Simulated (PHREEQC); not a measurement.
## Alkaline etch or developer with copper plating or etch bath: speciation

Solution A (0.018 mol CsOH, 0.00014 mol H4SiO4 and 0.28 mol K2CO3 per kg of water) is mixed with solution B (0.084 mol/kgw CuSO4 and 0.0061 mol/kgw HNO3) at 18 °C; shares are by mass of water, 1 kg in all. O2 is buffered at 0.21 atm. No CO2 enters from the air. Precipitation was switched off in this run.

The series has 11 steps of share of solution B, from 0 to 1.

All values are PHREEQC results (ion-association model, wateq4f.dat), not measurements.

Problem. Between which two steps does the pH jump most, and from what to what?

Solution. Between share of solution B = 0.9 and 1: from 6.30 to 2.65.

Along this series the solution becomes supersaturated in solids that the run did not let form, among them Cu(OH)2, Malachite, Brochantite, Antlerite, Cu2(OH)3NO3. The ionic strength reaches 0.86 mol/kgw; past about 0.7 this activity model is rough. Complexes and solids missing from the database can't appear. The database's constant for dissolved Cu(OH)2 is higher than later reviews accept.
